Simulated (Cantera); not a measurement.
Standard-state values (1 bar) from the NASA 1993 polynomials, evaluated with Cantera. Values are per mole of reaction as written; species without (g) are pure solids or liquids, kept so even where they would boil at 1 bar.

6 NiS2 + C6H6(g) ⇌ 4 CS2(g) + 2 CH3(g) + 2 Ni3S2

```csv
T (K),ΔH° (kJ),ΔS° (J/K),ΔG° (kJ),log10 K,condensed phases
300,[?],[?],[?],[?],"NiS2(s), Ni3S2(s)"
1823,[?],[?],[?],[?],"NiS2(l), Ni3S2(l)"
1923,[?],[?],[?],[?],"NiS2(l), Ni3S2(l)"
2023,[?],[?],[?],[?],"NiS2(l), Ni3S2(l)"
2123,763.2,742.3,-812.6,19.99,"NiS2(l), Ni3S2(l)"
2223,761.0,741.2,-886.7,20.84,"NiS2(l), Ni3S2(l)"
```

Problem. What belongs in the gaps?

Solution. 
- 300, ΔH° (kJ): 1034.3
- 300, ΔS° (J/K): 906.7
- 300, ΔG° (kJ): 762.3
- 300, log10 K: -132.73
- 1823, ΔH° (kJ): 769.9
- 1823, ΔS° (J/K): 745.6
- 1823, ΔG° (kJ): -589.4
- 1823, log10 K: 16.89
- 1923, ΔH° (kJ): 767.7
- 1923, ΔS° (J/K): 744.4
- 1923, ΔG° (kJ): -663.9
- 1923, log10 K: 18.03
- 2023, ΔH° (kJ): 765.5
- 2023, ΔS° (J/K): 743.3
- 2023, ΔG° (kJ): -738.3
- 2023, log10 K: 19.06
